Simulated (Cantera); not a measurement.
**Equilibrium for fluorocarbon and chlorocarbon gases: CCl4 + F2**

Input: 1 mol CCl4, 0.032 mol F2, held at 2423 K and 10.0 mbar.

Cantera equilibrium calculation (NASA polynomials, part measured and part estimated; ideal gas, pure solids and liquids). Candidate condensed phases: C; 27 gas species. Equilibrium is a limit: real reactors are often held back by kinetics, nucleation or transport.

```
Quantity           Result
--------------  ---------
x(Cl)               0.983
x(F)               0.0145
x(Cl2)            0.00122
x(CF2)           0.000419
x(CF)            0.000371
x(ClF)            3.03e-5
x(C3)             1.44e-5
x(C2Cl2)          7.34e-6
x(C)              5.58e-6
n(C(graphite))  0.997 mol
gas amount      4.057 mol
```
